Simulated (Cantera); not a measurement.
A perfectly stirred reactor is fed with C2H6 : O2 : N2 = 1 : 2.19 : 9.62 (molar parts), at 1.00 bar; it is adiabatic with a 350 K inlet, and is followed from long to short residence time, starting on the burning branch (τ in s: 0.19, 0.08, 0.034, 0.015, 0.0062, 0.0026, 0.0011, 0.00048, 0.0002, 8.7e-05, 3.7e-05).

Detailed kinetics in Cantera: GRI-Mech 3.0 (53 species, 325 reactions).

Q: What does this change do: inlet temperature 350 to 448 K?

A: 
| quantity | before | after |
|---|---|---|
| blow-out, bracketed by the residence times tried | burning at 1.10 ms, out at 0.480 ms | burning at 1.10 ms, out at 0.480 ms |
| x(C2H6) at τ = 0.190 s | 6.17e-6 | 2.99e-6 |
| x(O2) at τ = 0.190 s | 0.000313 | 0.000190 |
| x(CH2O) at τ = 0.190 s | 4.21e-6 | 3.37e-6 |
| x(NO) at τ = 0.190 s | 1.52e-5 | 3.59e-5 |
| x(H2O2) at τ = 0.190 s | 2.41e-9 | 1.70e-9 |
| x(C2H6) at τ = 2.60 ms | 0.000207 | 0.000109 |
| x(O2) at τ = 2.60 ms | 0.00560 | 0.00359 |
| x(CH2O) at τ = 2.60 ms | 5.59e-5 | 4.47e-5 |
| x(NO) at τ = 2.60 ms | 9.30e-6 | 2.48e-5 |
| x(H2O2) at τ = 2.60 ms | 8.66e-8 | 5.72e-8 |

Q: What does this change do: pressure from 1.00 bar to 10.0 bar?

A: 
| quantity | before | after |
|---|---|---|
| blow-out, bracketed by the residence times tried | burning at 1.10 ms, out at 0.480 ms | burning at 0.480 ms, out at 0.200 ms |
| x(C2H6) at τ = 0.190 s | 6.17e-6 | 3.74e-6 |
| x(O2) at τ = 0.190 s | 0.000313 | 0.000137 |
| x(CH2O) at τ = 0.190 s | 4.21e-6 | 2.06e-6 |
| x(NO) at τ = 0.190 s | 1.52e-5 | 8.05e-7 |
| x(H2O2) at τ = 0.190 s | 2.41e-9 | 3.71e-9 |
| x(C2H6) at τ = 2.60 ms | 0.000207 | 0.000142 |
| x(O2) at τ = 2.60 ms | 0.00560 | 0.00373 |
| x(CH2O) at τ = 2.60 ms | 5.59e-5 | 3.71e-5 |
| x(NO) at τ = 2.60 ms | 9.30e-6 | 7.25e-7 |
| x(H2O2) at τ = 2.60 ms | 8.66e-8 | 2.04e-7 |
